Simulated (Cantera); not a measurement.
Charge: 1 mol CHF₃, held at 0.170 bar.

These are equilibrium values from Cantera (NASA tables, ideal gas, pure condensed phases), not measurements of a reactor. Candidate condensed phases: C, C₆H₆, C₇H₈, C₈H₁₈; 95 gas species. Gases not in the tables: C₂F₆ and larger saturated fluorocarbons. Rates play no part. All values below are at 1925 K.

Base state: HF 0.663, CF₄ 0.326, CF₂ 0.00809, F 0.00153, CF₃ 0.00115, CHF₃ 1.49e-5 (mole fractions); condensed: C(graphite).

Problem. What changes in the equilibrium state with this change: CHF₃ replaced by CCl₄?

Solution. 
```json
[
 {"species": "Cl", "before": "0", "after": "0.712"},
 {"species": "Cl₂", "before": "0", "after": "0.287"},
 {"species": "C₂Cl₂", "before": "0", "after": "0.000115"},
 {"species": "HF", "before": "0.663", "after": "0"},
 {"species": "CF₄", "before": "0.326", "after": "0"},
 {"species": "CF₂", "before": "0.00809", "after": "0"},
 {"species": "F", "before": "0.00153", "after": "0"},
 {"species": "CF₃", "before": "0.00115", "after": "0"},
 {"species": "CHF₃", "before": "1.49e-5", "after": "0"},
 {"species": "C(graphite), mol", "before": "0.494", "after": "0.999"}
]
```
